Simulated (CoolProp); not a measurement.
The fluid at 382.93 K and 1.36 MPa flows at 1.8 m/s in a round tube of 12.7 mm bore and 0.25 µm roughness, fully developed (64/Re and Nu = 3.66 if laminar; Colebrook and Gnielinski if turbulent). The same conditions are run with several fluids, on thermodynamics alone (safety and materials aside).

The numbers come from the reference Helmholtz-energy equation of state of each fluid (R143a: Lemmon and Jacobsen 2000; R507A: Lemmon 2003; methane: Setzmann 1991; CHF3 (R23): Penoncello 2003; dry air: Lemmon 2000) in CoolProp. Blends and air are pseudo-pure fits.

| fluid | Reynolds number | Darcy friction factor | pressure drop (Pa/m) | heat-transfer coefficient (W/(m² K)) | mass flow (kg/h) |
|---|---|---|---|---|---|
| R143a | 61700 | 0.0200 | 102 | 239 | ___ |
| R507A | 66400 | 0.0197 | 117 | 238 | 38.3 |
| methane | 11300 | 0.0299 | ___ | 125 | 5.67 |
| CHF3 (R23) | 37800 | 0.0223 | ___ | ___ | 25.6 |
| dry air | 12600 | 0.0291 | 45.9 | 90.6 | 10.1 |

### Question
What belongs in the gaps?

### Answer

- R143a, mass flow (kg/h): 32.7
- methane, pressure drop (Pa/m): 26.4
- CHF3 (R23), pressure drop (Pa/m): 88.9
- CHF3 (R23), heat-transfer coefficient (W/(m² K)): 146

Transport values come from each fluid's own correlations; those of R143a are estimates that may be off by 10 % or more.
